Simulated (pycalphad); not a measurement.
Computed with pycalphad from the COST 507 light-alloy database (1999), at 1 atm. The data set is of 1999 and partly superseded. Phase fractions are per mole of atoms. Diffusion is slow at the low end, where real alloys seldom reach equilibrium.

**Question.** Give the equilibrium state of Hf-4.13B (at.%) at 1000 K.

**Answer.** 
```
T = 1000.00 K, P = 101325 Pa, N = 1 mol of atoms
G = -61908 J/mol, H = 13006 J/mol, S = 74.91 J/(mol K)  (SER reference)
chemical potentials (J/mol): Hf -57272, B -169524
phase             fraction      x(Hf)       x(B)
HCP_A3              0.9178     0.9998   0.000194
BM                  0.0822     0.5000     0.5000
```

**Question.** Give the equilibrium state of Hf-4.13B (at.%) at 2350 K.

**Answer.** bcc, fraction 0.514, with 0.41 B at.%; liquid, fraction 0.486, with 8.1 B at.%.

Database names, with the compositions (at.%) that they take in these runs: BM: Hf 50 B 50. HCP_A3 is hcp.
